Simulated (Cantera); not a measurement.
A perfectly stirred reactor is fed with C₂H₆ : O₂ : N₂ = 1 : 2.5 : 12.2 (molar parts), at 0.450 bar; it is adiabatic with a 625 K inlet, and is followed from long to short residence time, starting on the burning branch (τ in s: 0.37, 0.14, 0.052, 0.02, 0.0074, 0.0028, 0.0011, 0.0004, 0.00015, 5.7e-05, 2.1e-05, 8.1e-06).

Model: GRI-Mech 3.0 (53 species, 325 reactions), integrated in Cantera.

Question: Predict: blow-out, bracketed by the residence times tried; x(C₂H₆) at τ = 0.370 s; x(O₂) at τ = 0.370 s; x(C₂H₂) at τ = 0.370 s; x(H) at τ = 0.370 s; x(H₂O) at τ = 0.370 s; x(C₂H₆) at τ = 1.10 ms; x(O₂) at τ = 1.10 ms; x(C₂H₂) at τ = 1.10 ms; x(H) at τ = 1.10 ms; x(H₂O) at τ = 1.10 ms.

Answer: 
* **blow-out, bracketed by the residence times tried**: burning at 0.400 ms, out at 0.150 ms
* **x(C₂H₆) at τ = 0.370 s**: 3.41e-7
* **x(O₂) at τ = 0.370 s**: 6.18e-5
* **x(C₂H₂) at τ = 0.370 s**: 1.21e-5
* **x(H) at τ = 0.370 s**: 0.00235
* **x(H₂O) at τ = 0.370 s**: 0.129
* **x(C₂H₆) at τ = 1.10 ms**: 6.66e-5
* **x(O₂) at τ = 1.10 ms**: 0.00344
* **x(C₂H₂) at τ = 1.10 ms**: 0.000387
* **x(H) at τ = 1.10 ms**: 0.00647
* **x(H₂O) at τ = 1.10 ms**: 0.125
